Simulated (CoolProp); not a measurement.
A single-stage vapour-compression cycle with R1234ze(Z): evaporating at 319.15 K (dew point), condensing at 388.15 K (bubble point), superheat 5 K, subcooling 2 K, compressor efficiency 0.65, no pressure losses. Each further row changes one setting.

The numbers come from the reference Helmholtz-energy equation of state, Akasaka 2019 in CoolProp.

```json
[
 {"case": "as stated", "cooling COP": "1.86", "pressure ratio": "5.29", "discharge temperature (K)": "403.2", "refrigerating effect (kJ/kg)": "97.8", "volumetric capacity (kJ/m³)": "1610"},
 {"case": "evaporating temperature 324.15 K", "cooling COP": "2.11", "pressure ratio": "4.57", "discharge temperature (K)": "[?]", "refrigerating effect (kJ/kg)": "101", "volumetric capacity (kJ/m³)": "[?]"},
 {"case": "condensing temperature 383.15 K", "cooling COP": "[?]", "pressure ratio": "[?]", "discharge temperature (K)": "397.9", "refrigerating effect (kJ/kg)": "106", "volumetric capacity (kJ/m³)": "1750"},
 {"case": "subcooling 7 K", "cooling COP": "2.02", "pressure ratio": "5.29", "discharge temperature (K)": "403.2", "refrigerating effect (kJ/kg)": "106", "volumetric capacity (kJ/m³)": "1750"},
 {"case": "superheat 15 K", "cooling COP": "1.93", "pressure ratio": "5.29", "discharge temperature (K)": "412.8", "refrigerating effect (kJ/kg)": "108", "volumetric capacity (kJ/m³)": "[?]"},
 {"case": "compressor efficiency 0.55", "cooling COP": "1.57", "pressure ratio": "5.29", "discharge temperature (K)": "[?]", "refrigerating effect (kJ/kg)": "97.8", "volumetric capacity (kJ/m³)": "1610"}
]
```

Q: Complete the blanks.

A: 
- evaporating temperature 324.15 K, discharge temperature (K): 402.2
- evaporating temperature 324.15 K, volumetric capacity (kJ/m³): 1920
- condensing temperature 383.15 K, cooling COP: 2.13
- condensing temperature 383.15 K, pressure ratio: 4.78
- superheat 15 K, volumetric capacity (kJ/m³): 1690
- compressor efficiency 0.55, discharge temperature (K): 410.4
